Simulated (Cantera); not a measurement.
## Reactions in the system Cr-H-N

Source: NASA polynomial tables (part measured, part estimated), evaluated in Cantera. Values are per mole of reaction as written; species without (g) are pure solids or liquids, kept so even where they would boil at 1 bar.

NH₃(g) + Cr = CrN + 3 H(g)

```
T (K)  ΔH° (kJ)  ΔS° (J/K)  ΔG° (kJ)  log10 K
-----  --------  ---------  --------  -------
300       582.7      165.3     533.1   -92.83
975       609.2      214.3     400.2   -21.44
1075      611.8      216.9     378.6   -18.40
1175      614.2      219.0     356.8   -15.86
1275      616.2      220.6     334.9   -13.72
1375      617.9      221.9     312.7   -11.88
1475      619.3      222.9     290.5   -10.29
```

2 Cr + 2 NH₃(g) = 3 H₂(g) + 2 CrN

```json
[
 {"T (K)": "300", "ΔH° (kJ)": "-142.6", "ΔS° (J/K)": "34.1", "ΔG° (kJ)": "-152.8", "log10 K": "26.61"},
 {"T (K)": "975", "ΔH° (kJ)": "-114.2", "ΔS° (J/K)": "89.0", "ΔG° (kJ)": "-201.0", "log10 K": "10.77"},
 {"T (K)": "1075", "ΔH° (kJ)": "-112.3", "ΔS° (J/K)": "90.9", "ΔG° (kJ)": "-210.0", "log10 K": "10.20"},
 {"T (K)": "1175", "ΔH° (kJ)": "-110.9", "ΔS° (J/K)": "92.1", "ΔG° (kJ)": "-219.2", "log10 K": "9.74"},
 {"T (K)": "1275", "ΔH° (kJ)": "-110.0", "ΔS° (J/K)": "92.9", "ΔG° (kJ)": "-228.4", "log10 K": "9.36"},
 {"T (K)": "1375", "ΔH° (kJ)": "-109.5", "ΔS° (J/K)": "93.2", "ΔG° (kJ)": "-237.7", "log10 K": "9.03"},
 {"T (K)": "1475", "ΔH° (kJ)": "-109.6", "ΔS° (J/K)": "93.2", "ΔG° (kJ)": "-247.0", "log10 K": "8.75"}
]
```
